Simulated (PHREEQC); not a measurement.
1.2 mol of Quartz (SiO2) reacts with 1 kg of water at 10 °C by the database's rate law, with 67 m² per mol, salt factor 1. Oxygen alone is held at its pressure in air (log pO2 = -0.68). CO2 from the air is kept out. No other solid was allowed to form.

Base run: PHREEQC, ion-association model, phreeqc.dat. Each further column changes one thing. The table gives dissolved Si (mol/kgw).

```tsv
time (s)	base	surface area ten times larger	temperature from 10 to 25 °C
375000	8.94e-8	8.88e-7	6.10e-7
750000	1.79e-7	1.76e-6	1.22e-6
1120000	2.68e-7	2.62e-6	1.82e-6
1880000	4.46e-7	4.31e-6	3.02e-6
2250000	5.34e-7	5.14e-6	3.61e-6
2620000	6.23e-7	5.95e-6	4.20e-6
3380000	8.00e-7	7.54e-6	5.37e-6
3750000	8.88e-7	8.32e-6	5.95e-6
4120000	9.76e-7	9.09e-6	6.52e-6
4500000	1.06e-6	9.84e-6	7.09e-6
4880000	1.15e-6	1.06e-5	7.66e-6
5620000	1.33e-6	1.20e-5	8.79e-6
6000000	1.41e-6	1.28e-5	9.35e-6
```

Away from 25 °C the constants follow the database's enthalpies or fits; those with neither stay at their 25 °C values.
